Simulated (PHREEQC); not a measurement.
Predominance of Mn at 25 °C: total Mn 0.003 mol/kgw, F 0.00011, S(6) 0.0002, in an inert sodium salt; pH is set by adding NaOH or an inert acid, and the ionic strength runs from 0.12 to 0.26 mol/kgw over the map. No CO2 enters from the air. The second axis is pe, inside the stability field of water, with full redox equilibrium. Solids allowed: Pyrochroite, MnS(Green), Pyrolusite, Manganite, Hausmannite, Bixbyite. Others were left out.  Each point names the form that holds most of the Mn.

The numbers come from PHREEQC with the ion-association model, wateq4f.dat.

Task: Which form predominates at each of these points? (1) pH 13, pe -10 (Eh -0.59 V); (2) pH 11, pe 2 (Eh 0.12 V); (3) pH 3, pe -1 (Eh -0.06 V); (4) pH 12, pe -1 (Eh -0.06 V); (5) pH 13, pe -7 (Eh -0.41 V); (6) pH 7, pe 11 (Eh 0.65 V).

Result: (1) Pyrochroite (solid); (2) Hausmannite (solid); (3) Mn+2; (4) Hausmannite (solid); (5) Pyrochroite (solid); (6) Pyrolusite (solid).

Phases and species missing from the database can't appear, and slow reactions may keep a real system off this map.
